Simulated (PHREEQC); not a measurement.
**Cooling-tower water (model solution)**

A made-up water analysis in mg/kgw, 30 °C, pH 6.91, pe 8.9: Na 26.1; K 264; Ca 49.7; Mg 15; Cl 81.1; S(6) as SO4 243; Alkalinity as HCO3 255; Zn 1.22; Br 19.2; Ba 0.324.

Valence states are taken as typed.

Computed with PHREEQC (ion-association model, wateq4f.dat).

No solid was allowed to form.

**Question.** Predict the ionic strength.

**Answer.** ionic strength 0.0147 mol/kgw.

**Question.** In which forms is S present?

**Answer.** SO4-2 86 %, CaSO4 7.0 %, MgSO4 4.3 %, KSO4- 2.7 % of the S.

Saturation is exceeded, for instance for Barite; the values hold only as long as no solid forms. Species that the database lacks are ignored. The database's zinc carbonate complexes are estimates, stronger than later reviews accept.
